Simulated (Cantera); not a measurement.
Charge: 1 mol Si, 0.014 mol CO₂, 30 mol N₂, at 2173 K and 0.900 bar.

These are equilibrium values from Cantera (NASA tables, ideal gas, pure condensed phases), not measurements of a reactor. Candidate condensed phases: C, Si, SiC, SiO₂, Si₂N₂O, Si₃N₄; 34 gas species. Mutual solubility and eutectic melting of coexisting phases are not modelled. The tables' values for SiN are old estimates; treat these amounts as uncertain. The numbers say what is thermodynamically allowed, not how fast it happens.

Base state: N₂ 0.999, SiO 0.000540, CO 0.000392, Si 0.000314, Si₂N 5.99e-5, SiN 5.31e-5, Si₂C 1.68e-5 (mole fractions); condensed: Si(l) + SiC(s).

Problem. What changes in the equilibrium state with this change: temperature from 2173 K to 1523.15 K?

Solution. 
```csv
species,before,after
N₂,0.999,1.000
CO,0.000392,0.000142
SiO,0.000540,7.28e-8
Si,0.000314,<1e-9
Si₂N,5.99e-5,<1e-9
SiN,5.31e-5,<1e-9
Si₂C,1.68e-5,<1e-9
"Si(l), mol",0.966,0
"SiC(s), mol",0.00170,0
"C(graphite), mol",0,0.00983
"Si₂N₂O(s), mol",0,0.0238
"Si₃N₄(s), mol",0,0.317
```

Problem. What changes in the equilibrium state with this change: 1.6 mol CH₄ added?

Solution. 
```json
[
 {"species": "N₂", "before": "0.999", "after": "0.898"},
 {"species": "H₂", "before": "0", "after": "0.0910"},
 {"species": "HCN", "before": "0", "after": "0.00788"},
 {"species": "Si", "before": "0.000314", "after": "3.10e-5"},
 {"species": "H", "before": "0", "after": "0.00153"},
 {"species": "HNC", "before": "0", "after": "0.000598"},
 {"species": "C₂H₂ (acetylene)", "before": "0", "after": "0.000201"},
 {"species": "Si₂N", "before": "5.99e-5", "after": "5.54e-7"},
 {"species": "SiO", "before": "0.000540", "after": "1.12e-5"},
 {"species": "Si(l), mol", "before": "0.966", "after": "0"},
 {"species": "SiC(s), mol", "before": "0.00170", "after": "0.998"},
 {"species": "C(graphite), mol", "before": "0", "after": "0.292"}
]
```
Further candidate phases: C₆H₆, C₇H₈, C₈H₁₈, H₂O.

Problem. What changes in the equilibrium state with this change: pressure from 0.900 bar to 15.0 mbar?

Solution. 
```
species        before     after
-----------  --------  --------
N₂              0.999     0.979
Si           0.000314    0.0189
SiO          0.000540  0.000754
Si₂N          5.99e-5  0.000460
Si₃           9.43e-7   5.66e-5
Si₂           4.77e-6  0.000286
Si(l), mol      0.966     0.318
SiC(s), mol   0.00170         0
```
